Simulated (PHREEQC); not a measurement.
Ca(OH)2 is added in steps, without added water, to 1 kg of water holding 0.0019 mol NH4HF2, 0.00043 mol (NH4)2SiF6 and 0.00056 mol H3AsO4, at 25 °C. Oxygen is held at 0.21 atm. No CO2 enters from the air. The run lets Fluorite, Portlandite, SiO2(a), Ca3(AsO4)2:4w precipitate or redissolve, and no other solid.

Base run: PHREEQC, ion-association model, wateq4f.dat. Each further column changes one thing. The table gives H2AsO4- (mol/kgw).

```csv
Ca(OH)2 added (mol),base,NH4HF2 replaced by KHF2 at the same molality,H3AsO4 replaced by Na2HAsO4 at the same molality,no solid may form
0,0.000502,0.000502,0.000531,0.000502
0.000945,0.000528,0.000528,0.000547,0.000543
0.001733,0.000546,0.000546,0.000190,0.000554
0.002678,1.31e-5,2.91e-6,2.66e-6,1.10e-5
0.003622,9.28e-7,4.30e-8,1.21e-7,7.79e-7
0.004568,2.01e-8,2.94e-9,5.24e-9,4.27e-8
0.005355,1.59e-9,5.52e-10,7.87e-10,1.37e-8
0.0063,2.86e-10,1.50e-10,1.90e-10,5.86e-9
```

SiF6-2 is the database's only silicon fluoride. The database has no arsenate complexes of Ca. In at least one series the solution becomes supersaturated in solids that the run did not let form, among them Fluorite, Ca3(AsO4)2:4w.
